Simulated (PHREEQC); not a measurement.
PHREEQC input (ion-association model, wateq4f.dat):

```
SOLUTION 1
  temp 20
  units mol/kgw
  pH 7 charge
  K 0.2224
  C(4) 0.121
END
```

Output (species under 1e-12 mol/kgw left out):

```
Initial solution 1.

-----------------------------Solution composition------------------------------

	Elements           Molality       Moles

	C(4)              1.210e-01   1.210e-01
	K                 2.224e-01   2.224e-01

----------------------------Description of solution----------------------------

                                       pH  =  10.648      Charge balance
                                       pe  =   4.000
                        Activity of water  =   0.994
                 Ionic strength (mol/kgw)  =   3.234e-01
                       Mass of water (kg)  =   1.000e+00
                 Total alkalinity (eq/kg)  =   2.224e-01
                       Total CO2 (mol/kg)  =   1.210e-01
                       Temperature (°C)  =  20.00
                  Electrical balance (eq)  =  -1.049e-16
 Percent error, 100*(Cat-|An|)/(Cat+|An|)  =  -0.00
                               Iterations  =   9
                                  Total H  = 1.110329e+02
                                  Total O  = 5.586966e+01

----------------------------Distribution of species----------------------------

                                               Log       Log       Log    mole V
   Species          Molality    Activity  Molality  Activity     Gamma  cm³/mol

   OH-             4.477e-04   2.998e-04    -3.349    -3.523    -0.174     (0)
   H+              2.883e-11   2.251e-11   -10.540   -10.648    -0.107      0.00
   H2O             5.551e+01   9.942e-01     1.744    -0.003     0.000     18.05
C(4)          1.210e-01
   CO3-2           1.010e-01   2.696e-02    -0.996    -1.569    -0.573     (0)
   HCO3-           2.005e-02   1.441e-02    -1.698    -1.841    -0.143     (0)
   CO2             7.297e-07   7.861e-07    -6.137    -6.105     0.032     (0)
K             2.224e-01
   K+              2.224e-01   1.506e-01    -0.653    -0.822    -0.169     (0)

------------------------------Saturation indices-------------------------------

  Phase               SI** log IAP   log K(293 K,   1 atm)

  CO2(g)           -4.70     -6.10   -1.41  CO2
  H2(g)           -29.30    -32.42   -3.13  H2
  H2O(g)           -1.64     -0.00    1.64  H2O
  O2(g)           -26.33    -29.18   -2.85  O2

**For a gas, SI = log10(fugacity). Fugacity = pressure * phi / 1 atm.
  For ideal gases, phi = 1.
```

No solid was allowed to form. Complexes and solids missing from the database can't appear. Rows of some solids may be left out of the saturation table. The pe isn't typed and stays at its default of 4, so the indices of metals, sulfur and redox gases mean little.
